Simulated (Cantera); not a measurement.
Feed: 1 mol SiC, 0.049 mol CO2, 54 mol N2, at 975 K and 10000 Pa.

These are equilibrium values from Cantera (NASA tables, ideal gas, pure condensed phases), not measurements of a reactor. Candidate condensed phases: C, Si, SiC, SiO2, Si2N2O, Si3N4; 34 gas species. N2 is the only nitrogen source here; it is nearly inert below about 1500 K, so the nitride shown seldom forms there in practice. Equilibrium is a limit: real reactors are often held back by kinetics, nucleation or transport.

Base state: N2 1.00 (mole fractions); condensed: C(graphite) + Si2N2O(s) + Si3N4(s).

**Question.** What changes in the equilibrium state with this change: temperature from 975 K to 2000 K?

**Answer.** 
| species | before | after |
|---|---|---|
| N2 | 1.00 | 0.998 |
| CO | <1e-9 | 0.00143 |
| SiO | <1e-9 | 0.000378 |
| Si | <1e-9 | 0.000127 |
| SiN | <1e-9 | 1.05e-5 |
| C(graphite), mol | 1.05 | 0 |
| Si2N2O(s), mol | 0.0980 | 0 |
| Si3N4(s), mol | 0.268 | 0 |
| SiC(s), mol | 0 | 0.971 |
The tables' values for SiN are old estimates; treat these amounts as uncertain.
